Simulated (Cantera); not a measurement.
A perfectly stirred reactor is fed with C2H4 : O2 : N2 = 1 : 3.9 : 14.6 (molar parts), equivalence ratio 0.77, at 3300 Torr; it is adiabatic with a 325 K inlet, and is followed from long to short residence time, starting on the burning branch (τ in s: 0.031, 0.016, 0.0079, 0.004, 0.002, 0.001, 0.00052, 0.00027, 0.00013, 6.8e-05, 3.5e-05).

Cantera simulation using GRI-Mech 3.0 (53 species, 325 reactions); the numbers are that mechanism's predictions, not measurements. GRI-Mech 3.0 was tuned for natural gas; its chemistry of ethylene as a main component is partial and can be far from experiment.

**Question.** Predict: blow-out, bracketed by the residence times tried; x(C2H4) at τ = 31.0 ms; x(O2) at τ = 31.0 ms; x(H2O) at τ = 31.0 ms; x(CO2) at τ = 31.0 ms; x(HCO) at τ = 31.0 ms; x(C2H4) at τ = 1.00 ms; x(O2) at τ = 1.00 ms; x(H2O) at τ = 1.00 ms; x(CO2) at τ = 1.00 ms; x(HCO) at τ = 1.00 ms.

**Answer.** 
```json
{
 "blow_out_bracketed_by_the_residence_times_tried": "burning at 35.0 µs, the shortest tried",
 "x(C2H4) at τ = 31.0 ms": "2.34e-6",
 "x(O2) at τ = 31.0 ms": "0.0459",
 "x(H2O) at τ = 31.0 ms": "0.101",
 "x(CO2) at τ = 31.0 ms": "0.101",
 "x(HCO) at τ = 31.0 ms": "9.69e-9",
 "x(C2H4) at τ = 1.00 ms": "2.96e-5",
 "x(O2) at τ = 1.00 ms": "0.0484",
 "x(H2O) at τ = 1.00 ms": "0.0985",
 "x(CO2) at τ = 1.00 ms": "0.0951",
 "x(HCO) at τ = 1.00 ms": "3.73e-7"
}
```
